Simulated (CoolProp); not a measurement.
A single-stage vapour-compression cycle with the fluid: evaporating at 256.15 K (dew point), condensing at 316.15 K (bubble point), superheat 8 K, subcooling 0 K, compressor efficiency 0.6, no pressure losses. The same conditions are run with several fluids, on thermodynamics alone (safety and materials aside).

Computed with CoolProp (reference Helmholtz-energy equation of state of each fluid (fluoroethane (R161): Wu 2012; R227EA: Lemmon 2016; isopentane: Lemmon 2006; R507A: Lemmon 2003; R1336mzz(E): Akasaka 2023)). Blends and air are pseudo-pure fits.

Rank fluoroethane (R161), R227EA, isopentane, R507A, R1336mzz(E) by cooling COP, highest first.

isopentane (1.99), fluoroethane (R161) (1.92), R1336mzz(E) (1.81), R227EA (1.63), R507A (1.60)

```csv
fluid,pressure ratio,discharge temperature (K),refrigerating effect (kJ/kg),volumetric capacity (kJ/m³)
fluoroethane (R161),6.14,384.6,277,1540
R227EA,7.74,327.3,69.0,549
isopentane,10.6,343.4,254,132
R507A,5.72,349.5,95.3,1660
R1336mzz(E),10.7,336.3,98.0,244
```
